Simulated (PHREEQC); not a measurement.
## Acid mine or pickling water (model solution)

Synthetic water in mg/kgw, 20 °C, pH 2.51, pe 12.9: Na 770; K 41.4; Ca 820; Mg 127; Cl 951; S(6) as SO4 4600; Ni 130; B 5.89; Sr 0.755; Al 341; O(0) (dissolved oxygen) 0.583.

Valence states are taken as typed.

All values are PHREEQC results (ion-association model, wateq4f.dat), not measurements.

Each row changes one thing in this solution. Precipitation was switched off in this run.

| case | ionic strength (mol/kgw) | Mg+2 (mol/kgw) | HSO4- (mol/kgw) | MgSO4 (mol/kgw) | Ni+2 (mol/kgw) | NiSO4 (mol/kgw) | SI of Gypsum (CaSO4:2H2O) | SI of Celestite (SrSO4) |
|---|---|---|---|---|---|---|---|---|
| as made | 0.128 | 0.00331 | 0.00265 | 0.00191 | 0.00148 | 0.000702 | +0.15 | -1.17 |
| temperature from 20 to 40 °C at the same typed pH | 0.122 | 0.00286 | 0.00374 | 0.00237 | 0.00146 | 0.000716 | +0.10 | -1.18 |
| Ni from 130 to 65 mg/kgw | 0.126 | 0.00330 | 0.00268 | 0.00193 | 0.000734 | 0.000354 | +0.15 | -1.17 |

Some of these states are supersaturated (in Gypsum, for instance). Away from 25 °C the constants follow the database's enthalpies or fits; those with neither stay at their 25 °C values.
